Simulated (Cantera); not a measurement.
Mixture: 6.04 % C2H4, 19.7 % O2, 74.3 % N2, at 750 Torr, adiabatic and at constant volume. Ignition delay is the time to a rise of 400 K.

Model: GRI-Mech 3.0 (53 species, 325 reactions), integrated in Cantera. GRI-Mech 3.0 was tuned for natural gas; its chemistry of ethylene as a main component is partial and can be far from experiment.

At T0 = 1348 K, what is the delay, and which 8 reactions control it most (d ln τ / d ln k, from doubling and halving each rate constant)?

The delay is 70.3 µs.
```tsv
reaction	d ln τ / d ln k	faster rate
C2H3 + O2 <=> CH2CHO + O	-0.74	shortens it
C2H4 + O <=> CH2CHO + H	-0.70	shortens it
C2H4 + O <=> CH3 + HCO	0.63	lengthens it
C2H3 + O2 <=> CH2O + HCO	0.59	lengthens it
H + O2 <=> O + OH	-0.56	shortens it
C2H4 + OH <=> C2H3 + H2O	-0.19	shortens it
HCO + M <=> CO + H + M	-0.16	shortens it
HCO + O2 <=> CO + HO2	0.15	lengthens it
```
